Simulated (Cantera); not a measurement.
Standard-state values (1 bar) from the NASA 1993 polynomials, evaluated with Cantera. Values are per mole of reaction as written; species without (g) are pure solids or liquids, kept so even where they would boil at 1 bar.

Between 1098 and 1198 K, where is each reaction favourable under standard conditions?
- 3 CaO + N2O(g) = 3 Ca(g) + 2 NO2(g)


- 3 CaO + N2O(g) = 3 Ca(g) + 2 NO2(g): ΔG° is 1781 kJ at 1098 K and 1726 kJ at 1198 K; it stays positive (K < 1). ΔH° is 2385 kJ and ΔS° 550 J/K at 1198 K.
